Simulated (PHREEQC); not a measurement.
1.6 g of hydrous ferric oxide (600 m²/g; 0.2 weak and 0.005 strong sites per Fe, Dzombak-Morel constants, diffuse double layer) in 1 kg of water with 0.05 mol/kgw of an inert sodium salt and 0.036 mmol/kgw NaAsO2, at 25 °C; the pH is set by adding NaOH or the inert anion's acid. The system is closed to oxygen. No CO2 enters from the air. No solid was allowed to form.

Base run: PHREEQC, ion-association model, wateq4f.dat. Each further column changes one thing. The table gives surface charge σ (C/m²).

```json
[
 {"pH": "4", "base": "0.293", "background salt from 0.05 to 0.005 mol/kgw": "0.190", "oxide from 1.6 to 8 g/kgw": "0.299"},
 {"pH": "5", "base": "0.181", "background salt from 0.05 to 0.005 mol/kgw": "0.093", "oxide from 1.6 to 8 g/kgw": "0.185"},
 {"pH": "5.5", "base": "0.130", "background salt from 0.05 to 0.005 mol/kgw": "0.061", "oxide from 1.6 to 8 g/kgw": "0.132"},
 {"pH": "6.5", "base": "0.057", "background salt from 0.05 to 0.005 mol/kgw": "0.023", "oxide from 1.6 to 8 g/kgw": "0.058"},
 {"pH": "7", "base": "0.034", "background salt from 0.05 to 0.005 mol/kgw": "0.013", "oxide from 1.6 to 8 g/kgw": "0.034"},
 {"pH": "8", "base": "0.003", "background salt from 0.05 to 0.005 mol/kgw": "0.001", "oxide from 1.6 to 8 g/kgw": "0.003"},
 {"pH": "9", "base": "-0.026", "background salt from 0.05 to 0.005 mol/kgw": "-0.009", "oxide from 1.6 to 8 g/kgw": "-0.026"},
 {"pH": "9.5", "base": "-0.046", "background salt from 0.05 to 0.005 mol/kgw": "-0.018", "oxide from 1.6 to 8 g/kgw": "-0.047"},
 {"pH": "10.5", "base": "-0.111", "background salt from 0.05 to 0.005 mol/kgw": "-0.051", "oxide from 1.6 to 8 g/kgw": "-0.113"},
 {"pH": "11", "base": "-0.158", "background salt from 0.05 to 0.005 mol/kgw": "-0.082", "oxide from 1.6 to 8 g/kgw": "-0.161"},
 {"pH": "12", "base": "-0.282", "background salt from 0.05 to 0.005 mol/kgw": "-0.218", "oxide from 1.6 to 8 g/kgw": "-0.286"}
]
```
